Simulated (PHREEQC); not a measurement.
PHREEQC input (ion-association model, wateq4f.dat):

```
SOLUTION 1
  temp 25
  units mmol/kgw
  pH 7 charge
  C(4) 1.65
END
```

Output (species under 1e-12 mol/kgw left out):

```
Initial solution 1.

-----------------------------Solution composition------------------------------

	Elements           Molality       Moles

	C(4)              1.650e-03   1.650e-03

----------------------------Description of solution----------------------------

                                       pH  =   4.571      Charge balance
                                       pe  =   4.000
                        Activity of water  =   1.000
                 Ionic strength (mol/kgw)  =   2.703e-05
                       Mass of water (kg)  =   1.000e+00
                 Total alkalinity (eq/kg)  =   4.056e-20
                       Total CO2 (mol/kg)  =   1.650e-03
                       Temperature (°C)  =  25.00
                  Electrical balance (eq)  =  -4.056e-20
 Percent error, 100*(Cat-|An|)/(Cat+|An|)  =  -0.00
                               Iterations  =   8
                                  Total H  = 1.110125e+02
                                  Total O  = 5.550954e+01

----------------------------Distribution of species----------------------------

                                               Log       Log       Log    mole V
   Species          Molality    Activity  Molality  Activity     Gamma  cm³/mol

   H+              2.703e-05   2.687e-05    -4.568    -4.571    -0.003      0.00
   OH-             3.749e-10   3.726e-10    -9.426    -9.429    -0.003     (0)
   H2O             5.551e+01   1.000e+00     1.744    -0.000     0.000     18.07
C(4)          1.650e-03
   CO2             1.623e-03   1.623e-03    -2.790    -2.790     0.000     (0)
   HCO3-           2.703e-05   2.687e-05    -4.568    -4.571    -0.003     (0)
   CO3-2           4.804e-11   4.689e-11   -10.318   -10.329    -0.011     (0)

------------------------------Saturation indices-------------------------------

  Phase               SI** log IAP   log K(298 K,   1 atm)

  CO2(g)           -1.32     -2.79   -1.47  CO2
  H2(g)           -17.14    -20.29   -3.15  H2
  H2O(g)           -1.51     -0.00    1.51  H2O
  O2(g)           -48.90    -51.80   -2.89  O2

**For a gas, SI = log10(fugacity). Fugacity = pressure * phi / 1 atm.
  For ideal gases, phi = 1.
```

This is a speciation only: nothing precipitates in the calculation. Complexes and solids missing from the database can't appear. Rows of some solids may be left out of the saturation table. The pe isn't typed and stays at its default of 4, so the indices of metals, sulfur and redox gases mean little.
